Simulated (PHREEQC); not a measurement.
PHREEQC input (ion-association model, phreeqc.dat):

```
SOLUTION 1
  temp 33
  units mmol/kgw
  pH 7 charge
  S(6) 8.3
  Cu(2) 8.3
  N(5) 1.4
  Cl 1.65
  Fe(3) 0.55
END
```

Output (species under 1e-08 mol/kgw left out):

```
Initial solution 1.

-----------------------------Solution composition------------------------------

	Elements           Molality       Moles

	Cl                1.650e-03   1.650e-03
	Cu(2)             8.300e-03   8.300e-03
	Fe(3)             5.500e-04   5.500e-04
	N(5)              1.400e-03   1.400e-03
	S(6)              8.300e-03   8.300e-03

----------------------------Description of solution----------------------------

                                       pH  =   2.980      Charge balance
                                       pe  =   4.000
    Specific Conductance (µS/cm,  33°C)  = 2179
                        Density (g/cm³)  =   0.99616
                               Volume (L)  =   1.00537
                        Activity of water  =   1.000
                 Ionic strength (mol/kgw)  =   2.591e-02
                       Mass of water (kg)  =   1.000e+00
                 Total alkalinity (eq/kg)  =  -2.500e-03
                       Temperature (°C)  =  33.00
                  Electrical balance (eq)  =   1.218e-14
 Percent error, 100*(Cat-|An|)/(Cat+|An|)  =   0.00
                               Iterations  =  10
                                  Total H  = 1.110142e+02
                                  Total O  = 5.554382e+01

----------------------------Distribution of species----------------------------

                                               Log       Log       Log    mole V
   Species          Molality    Activity  Molality  Activity     Gamma  cm³/mol

   H+              1.191e-03   1.046e-03    -2.924    -2.980    -0.056      0.00
   H2O             5.551e+01   9.997e-01     1.744    -0.000     0.000     18.11
Cl            1.650e-03
   Cl-             1.627e-03   1.387e-03    -2.789    -2.858    -0.069     18.36
   CuCl+           2.196e-05   1.875e-05    -4.658    -4.727    -0.069     -1.08
   FeCl+2          7.330e-07   3.998e-07    -6.135    -6.398    -0.263     (0)
   CuCl2           1.510e-08   1.519e-08    -7.821    -7.818     0.003     39.32
Cu(2)         8.300e-03
   Cu+2            6.134e-03   3.429e-03    -2.212    -2.465    -0.253    -26.34
   CuSO4           2.144e-03   2.157e-03    -2.669    -2.666     0.003     13.98
   CuCl+           2.196e-05   1.875e-05    -4.658    -4.727    -0.069     -1.08
   CuOH+           3.838e-08   3.277e-08    -7.416    -7.485    -0.069     (0)
   CuCl2           1.510e-08   1.519e-08    -7.821    -7.818     0.003     39.32
Fe(3)         5.500e-04
   FeSO4+          3.301e-04   2.836e-04    -3.481    -3.547    -0.066     (0)
   FeOH+2          1.334e-04   7.279e-05    -3.875    -4.138    -0.263     (0)
   Fe(OH)2+        3.593e-05   3.095e-05    -4.445    -4.509    -0.065     (0)
   Fe+3            2.397e-05   7.457e-06    -4.620    -5.127    -0.507     (0)
   Fe(SO4)2-       2.183e-05   1.868e-05    -4.661    -4.729    -0.068     (0)
   FeHSO4+2        1.493e-06   8.006e-07    -5.826    -6.097    -0.271     (0)
   Fe2(OH)2+4      1.252e-06   1.033e-07    -5.902    -6.986    -1.083     (0)
   FeCl+2          7.330e-07   3.998e-07    -6.135    -6.398    -0.263     (0)
   Fe3(OH)4+5      1.604e-08   3.257e-10    -7.795    -9.487    -1.693     (0)
N(5)          1.400e-03
   NO3-            1.400e-03   1.187e-03    -2.854    -2.926    -0.072     30.29
S(6)          8.300e-03
   SO4-2           5.365e-03   2.920e-03    -2.270    -2.535    -0.264     15.85
   CuSO4           2.144e-03   2.157e-03    -2.669    -2.666     0.003     13.98
   HSO4-           4.155e-04   3.555e-04    -3.381    -3.449    -0.068     40.86
   FeSO4+          3.301e-04   2.836e-04    -3.481    -3.547    -0.066     (0)
   Fe(SO4)2-       2.183e-05   1.868e-05    -4.661    -4.729    -0.068     (0)
   FeHSO4+2        1.493e-06   8.006e-07    -5.826    -6.097    -0.271     (0)

------------------------------Saturation indices-------------------------------

  Phase               SI** log IAP   log K(306 K,   1 atm)

  Fe(OH)3(a)       -1.08      3.81    4.89  Fe(OH)3
  Goethite          5.09      3.81   -1.28  FeOOH
  H2(g)           -14.03    -17.14   -3.12  H2
  H2O(g)           -1.30     -0.00    1.30  H2O
  Hematite         12.23      7.63   -4.60  Fe2O3
  O2(g)           -52.63    -55.58   -2.95  O2

**For a gas, SI = log10(fugacity). Fugacity = pressure * phi / 1 atm.
  For ideal gases, phi = 1.
```

No solid was allowed to form. The solution is supersaturated, for example in Hematite (slow to form), Goethite (slow to form), so a real one may precipitate; this is no full list. Rows of some solids may be left out of the saturation table. The pe isn't typed and stays at its default of 4, so the indices of metals, sulfur and redox gases mean little. The printed conductance leaves out ions that have no diffusion coefficient in the database. Solids whose constants lack an enthalpy keep their 25 °C log K in the table.
